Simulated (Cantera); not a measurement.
**Dilute partial oxidation**

A perfectly stirred reactor is fed with C₂H₄ : O₂ : N₂ = 0.0083 : 0.049 : 1 (molar parts), equivalence ratio 0.51, at 0.730 bar; it is held at 923 K, and followed from long to short residence time.

Model: GRI-Mech 3.0 (53 species, 325 reactions), integrated in Cantera. GRI-Mech 3.0 was tuned for natural gas; its chemistry of ethylene as a main component is partial and can be far from experiment. The temperature is held fixed by assumption; the heat of reaction is taken as removed at once.

```json
[
 {"τ (s)": "1.8", "x C₂H₄": "0.000969", "x O₂": "0.0293", "x C₂H₆": "5.33e-7", "x H": "1.50e-7", "x NO": "1.63e-12", "x NO₂": "4.34e-12"},
 {"τ (s)": "0.37", "x C₂H₄": "0.00314", "x O₂": "0.0364", "x C₂H₆": "9.55e-7", "x H": "1.57e-7", "x NO": "<1e-12", "x NO₂": "<1e-12"},
 {"τ (s)": "0.076", "x C₂H₄": "0.00637", "x O₂": "0.0436", "x C₂H₆": "6.98e-7", "x H": "1.06e-7", "x NO": "<1e-12", "x NO₂": "<1e-12"},
 {"τ (s)": "0.015", "x C₂H₄": "0.00773", "x O₂": "0.0461", "x C₂H₆": "1.14e-7", "x H": "4.57e-8", "x NO": "<1e-12", "x NO₂": "<1e-12"},
 {"τ (s)": "0.0031", "x C₂H₄": "0.00785", "x O₂": "0.0463", "x C₂H₆": "<1e-12", "x H": "<1e-12", "x NO": "<1e-12", "x NO₂": "<1e-12"},
 {"τ (s)": "0.00063", "x C₂H₄": "0.00785", "x O₂": "0.0463", "x C₂H₆": "<1e-12", "x H": "<1e-12", "x NO": "<1e-12", "x NO₂": "<1e-12"},
 {"τ (s)": "0.00013", "x C₂H₄": "0.00785", "x O₂": "0.0463", "x C₂H₆": "<1e-12", "x H": "<1e-12", "x NO": "<1e-12", "x NO₂": "<1e-12"}
]
```
x: mole fraction; the columns are a selection and need not sum to one.
